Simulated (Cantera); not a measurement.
Input (Python, Cantera) and output of one run.

```python
import numpy as np
import cantera as ct

gas_names = """
    CL2 BCL3 ALCL3 TiCL4
""".split()
cond_names = """
    Pb(cr) Pb(L) PbCL2(s) PbCL2(L) B(b) B(L) AL(cr) AL(L) Ti(a) Ti(b) Ti(L)
""".split()


# ... load() reads the species with a 1 bar reference pressure and builds the phases ...
species = {s.name: s for s in load("nasa_gas.yaml", gas_names) + load("nasa_condensed.yaml", cond_names)}
# Each term lists the table entries of one substance; the one whose range holds T is used.
reactions = {
    'Pb + Cl2(g) = PbCl2':
        [(-1, ['Pb(cr)', 'Pb(L)']), (-1, ['CL2']), (1, ['PbCL2(s)', 'PbCL2(L)'])],
    '0.6667 B + Cl2(g) = 0.6667 BCl3(g)':
        [(-0.6666666666666666, ['B(b)', 'B(L)']), (-1, ['CL2']), (0.6666666666666666, ['BCL3'])],
    '0.6667 Al + Cl2(g) = 0.6667 AlCl3(g)':
        [(-0.6666666666666666, ['AL(cr)', 'AL(L)']), (-1, ['CL2']), (0.6666666666666666, ['ALCL3'])],
    '0.5 Ti + Cl2(g) = 0.5 TiCl4(g)':
        [(-0.5, ['Ti(a)', 'Ti(b)', 'Ti(L)']), (-1, ['CL2']), (0.5, ['TiCL4'])],
}


def pick(names, T):
    return next(species[n] for n in names if species[n].thermo.min_temp <= T <= species[n].thermo.max_temp)


results = []
for label, terms in reactions.items():
    print(label)
    print("     T/K   dH/kJ  dS/(J/K)   dG/kJ   log10 K")
    for T in [648, 798, 948, 1098, 1248]:
        used = [(nu, pick(names, T)) for nu, names in terms]
        dH = sum(nu * s.thermo.h(T) for nu, s in used) / 1e6
        dS = sum(nu * s.thermo.s(T) for nu, s in used) / 1e3
        dG = dH - T * dS / 1e3
        logK = -dG * 1e6 / (ct.gas_constant * T * np.log(10))
        results.append((label, T, dH, dS, dG, logK, [s.name for _, s in used]))
        print(f"{T:8g} {dH:8.1f} {dS:8.1f} {dG:8.1f} {logK:8.2f}")
```

Output:

```
Pb + Cl2(g) = PbCl2
     T/K   dH/kJ  dS/(J/K)   dG/kJ   log10 K
     648   -358.0   -146.2   -263.2    21.22
     798   -332.2   -112.7   -242.3    15.86
     948   -325.6   -105.0   -226.0    12.45
    1098   -318.9    -98.4   -210.8    10.03
    1248   -312.1    -92.7   -196.5     8.22
0.6667 B + Cl2(g) = 0.6667 BCl3(g)
     T/K   dH/kJ  dS/(J/K)   dG/kJ   log10 K
     648   -268.7    -33.7   -246.9    19.90
     798   -268.8    -33.8   -241.8    15.83
     948   -268.9    -33.9   -236.8    13.05
    1098   -269.0    -34.0   -231.7    11.02
    1248   -269.2    -34.1   -226.6     9.48
0.6667 Al + Cl2(g) = 0.6667 AlCl3(g)
     T/K   dH/kJ  dS/(J/K)   dG/kJ   log10 K
     648   -390.4    -33.8   -368.5    29.70
     798   -390.9    -34.4   -363.4    23.79
     948   -398.7    -42.8   -358.1    19.73
    1098   -399.3    -43.4   -351.6    16.73
    1248   -399.9    -43.9   -345.0    14.44
0.5 Ti + Cl2(g) = 0.5 TiCl4(g)
     T/K   dH/kJ  dS/(J/K)   dG/kJ   log10 K
     648   -381.0    -59.8   -342.3    27.59
     798   -380.9    -59.5   -333.4    21.82
     948   -380.8    -59.5   -324.4    17.88
    1098   -381.0    -59.7   -315.5    15.01
    1248   -383.0    -61.4   -306.4    12.82
```

Source: NASA polynomial tables (part measured, part estimated), evaluated in Cantera. Condensed species are held in their standard states even where they would react or evaporate.
